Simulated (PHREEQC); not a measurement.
Part of a PHREEQC output (ion-association model, wateq4f.dat) (species under 1e-09 mol/kgw left out):

```
Initial solution 1.

-----------------------------Solution composition------------------------------

	Elements           Molality       Moles

	Mn(2)             3.800e-05   3.800e-05
	S(6)              4.604e-02   4.604e-02

----------------------------Description of solution----------------------------

                                       pH  =   1.305      Charge balance
                                       pe  =   4.000
                        Activity of water  =   0.998
                 Ionic strength (mol/kgw)  =   7.236e-02
                       Mass of water (kg)  =   1.000e+00
                 Total alkalinity (eq/kg)  =  -9.200e-02
                       Temperature (°C)  =  25.00
                  Electrical balance (eq)  =  -4.877e-14
 Percent error, 100*(Cat-|An|)/(Cat+|An|)  =  -0.00
                               Iterations  =   9
                                  Total H  = 1.111044e+02
                                  Total O  = 5.569037e+01

----------------------------Distribution of species----------------------------

                                               Log       Log       Log    mole V
   Species          Molality    Activity  Molality  Activity     Gamma  cm³/mol

   H+              5.913e-02   4.959e-02    -1.228    -1.305    -0.076      0.00
   H2O             5.551e+01   9.982e-01     1.744    -0.001     0.000     18.07
Mn(2)         3.800e-05
   Mn+2            2.683e-05   1.175e-05    -4.571    -4.930    -0.359     (0)
   MnSO4           1.117e-05   1.136e-05    -4.952    -4.945     0.007     (0)
S(6)          4.604e-02
   HSO4-           3.287e-02   2.622e-02    -1.483    -1.581    -0.098     (0)
   SO4-2           1.315e-02   5.439e-03    -1.881    -2.264    -0.384     (0)
   MnSO4           1.117e-05   1.136e-05    -4.952    -4.945     0.007     (0)

------------------------------Saturation indices-------------------------------

  Phase               SI** log IAP   log K(298 K,   1 atm)

  Birnessite      -35.31      8.29   43.60  MnO2
  H2(g)           -10.61    -13.76   -3.15  H2
  H2O(g)           -1.51     -0.00    1.51  H2O
  Hausmannite     -57.39      3.64   61.03  Mn3O4
  Manganite       -22.36      2.98   25.34  MnOOH
  MnSO4            -9.86     -7.19    2.67  MnSO4
  Nsutite         -34.28      8.29   42.56  MnO2
  O2(g)           -61.97    -64.86   -2.89  O2
  Pyrochroite     -17.52     -2.32   15.20  Mn(OH)2
  Pyrolusite      -33.09      8.29   41.38  MnO2

**For a gas, SI = log10(fugacity). Fugacity = pressure * phi / 1 atm.
  For ideal gases, phi = 1.
```

Problem. What share of the S does its main species hold, and what mean charge does dissolved S carry?

Solution. HSO4- holds 71 % of the S; over all its species the charge per S is -1.29.

This is a speciation only: nothing precipitates in the calculation. Rows of some solids may be left out of the saturation table. The pe isn't typed and stays at its default of 4, so the indices of metals, sulfur and redox gases mean little.
